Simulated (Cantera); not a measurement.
Standard-state values (1 bar) from the NASA 1993 polynomials, evaluated with Cantera. Values are per mole of reaction as written; species without (g) are pure solids or liquids, kept so even where they would boil at 1 bar. VN, VO: taken at fixed stoichiometry.

VN + 2 VO2(g) → 3 VO + NO(g), with ΔH° = -521.6 kJ and ΔS° = -239.6 J/K at 300 K.

### Question
How far is the shortcut ΔG° ≈ ΔH°(300 K) − T·ΔS°(300 K) from the full temperature-dependent value at 1425, 1525, 1625, 1725, 1825, 1925, 2025, 2125, 2225 K?

### Answer
| T (K) | shortcut (kJ) | full (kJ) | difference (kJ) | difference in log10 K | condensed phases |
|---|---|---|---|---|---|
| 1425 | -180.1 | -225.9 | 45.8 | -1.68 | VN(s), VO(s) |
| 1525 | -156.2 | -209.2 | 53.1 | -1.82 | VN(s), VO(s) |
| 1625 | -132.2 | -192.9 | 60.7 | -1.95 | VN(s), VO(s) |
| 1725 | -108.2 | -177.1 | 68.9 | -2.09 | VN(s), VO(s) |
| 1825 | -84.3 | -161.7 | 77.4 | -2.22 | VN(s), VO(s) |
| 1925 | -60.3 | -146.8 | 86.4 | -2.35 | VN(s), VO(s) |
| 2025 | -36.4 | -132.2 | 95.9 | -2.47 | VN(s), VO(s) |
| 2125 | -12.4 | -123.0 | 110.6 | -2.72 | VN(s), VO(l) |
| 2225 | 11.6 | -117.0 | 128.5 | -3.02 | VN(s), VO(l) |
The shortcut ignores heat capacities and the phase changes listed.
